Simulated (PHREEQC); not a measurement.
## Arsenic or selenium liquor: speciation

Consider water at 60 °C with 2.5 mmol/kgw NaAsO2, 6.5 mmol/kgw NH3 and 0.97 mmol/kgw NaCl. Closed to the air; pH follows from the charge balance.

The numbers come from PHREEQC with the ion-association model, wateq4f.dat.

Each row changes one thing in this solution. No solid was allowed to form.

```
case                                                pH  ionic strength (mol/kgw)  NH3 (mol/kgw)  H2AsO3- (mol/kgw)  NH4+ (mol/kgw)  H3AsO3 (mol/kgw)  SI of Arsenolite (As2O3)  SI of Halite (NaCl)
-----------------------------------------------  -----  ------------------------  -------------  -----------------  --------------  ----------------  ------------------------  -------------------
as made                                           9.68                   0.00374        0.00623            0.00230        0.000274          0.000199                     -6.58                -7.19
NH3 replaced by (NH4)2SiF6 at the same molality   3.67                    0.0218        2.71e-7            3.14e-8          0.0130           0.00250                     -4.37                -7.26
temperature from 60 to 15 °C                     10.89                   0.00378        0.00619            0.00244        0.000312           6.13e-5                     -6.86                -7.09
diluted 2-fold with water                         9.52                   0.00192        0.00306            0.00111        0.000188          0.000139                     -6.89                -7.77
NH3 replaced by NH4HS at the same molality        8.82                   0.00503        0.00494            1.22e-6         0.00156           7.41e-7                    -11.43                -7.20
diluted 10-fold with water                        9.16                  0.000426       0.000571           0.000192         7.91e-5           5.75e-5                     -7.65                -9.15
```

Some of these states are supersaturated (in Quartz (slow to form), Chalcedony (slow to form), for instance). Away from 25 °C the constants follow the database's enthalpies or fits; those with neither stay at their 25 °C values. SiF6-2 is the database's only silicon fluoride. The polysulfide entries of wateq4f.dat were taken out for this run.
